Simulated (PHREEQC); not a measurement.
Dissolve 0.0043 mol/kgw NaOH and 0.089 mol/kgw MgCl2 at 9.8 °C. Closed to the air; pH follows from the charge balance.

All values are PHREEQC results (ion-association model, wateq4f.dat), not measurements.

| quantity | before | after |
|---|---|---|
| pH | 11.08 | 11.00 |
| MgOH+ (mol/kgw) | 0.00380 | 0.00177 |
| SI of Brucite (Mg(OH)2) | +2.69 | +2.30 |

Problem. Name the change that produced these shifts.
A. temperature from 9.8 to 10 °C
B. diluted 2-fold with water
C. NaOH from 0.0043 to 0.0086 mol/kgw
D. temperature from 9.8 to 35 °C
E. NaOH left out

Solution. B, diluted 2-fold with water

Precipitation was switched off in this run. Some of these states are supersaturated (in Brucite, for instance). At this temperature some constants are extrapolated from 25 °C, and those without enthalpy data are left unchanged.
